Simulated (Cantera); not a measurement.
Feed: 1 mol CH₃F, 0.47 mol F₂, 0.15 mol H₂, equilibrated at 11.0 mbar.

Cantera equilibrium calculation (NASA polynomials, part measured and part estimated; ideal gas, pure solids and liquids). Candidate condensed phases: C, C₆H₆, C₇H₈, C₈H₁₈; 95 gas species. The numbers say what is thermodynamically allowed, not how fast it happens. All values below are at 2475 K.

Base state: HF 0.704, H₂ 0.198, H 0.0954, C₂H₂ (acetylene) 0.00192, F 0.000665, C₂H 6.31e-5, C₃ 3.05e-5, CF 2.01e-5 (mole fractions); condensed: C(graphite).

Question: What changes in the equilibrium state with this change: pressure from 11.0 mbar to 4.10 mbar?

Answer: 
```tsv
species	before	after
HF	0.704	0.685
H₂	0.198	0.168
H	0.0954	0.144
C₃	3.05e-5	8.18e-5
C	1.07e-5	2.87e-5
F	0.000665	0.00115
C(graphite), mol	0.989	0.989
```

Question: What changes in the equilibrium state with this change: CH₃F replaced by CHF₃?

Answer: 
```json
[
 {"species": "HF", "before": "0.704", "after": "0.406"},
 {"species": "F", "before": "0.000665", "after": "0.370"},
 {"species": "CF₂", "before": "6.59e-7", "after": "0.204"},
 {"species": "H₂", "before": "0.198", "after": "2.12e-7"},
 {"species": "H", "before": "0.0954", "after": "9.88e-5"},
 {"species": "CF", "before": "2.01e-5", "after": "0.0112"},
 {"species": "CF₄", "before": "<1e-9", "after": "0.00667"},
 {"species": "CF₃", "before": "<1e-9", "after": "0.00277"},
 {"species": "C₂H₂ (acetylene)", "before": "0.00192", "after": "2.06e-9"},
 {"species": "C₂F₂", "before": "<1e-9", "after": "1.89e-5"},
 {"species": "C(graphite), mol", "before": "0.989", "after": "0.280"}
]
```
Gases not in the tables: C₂F₆ and larger saturated fluorocarbons.
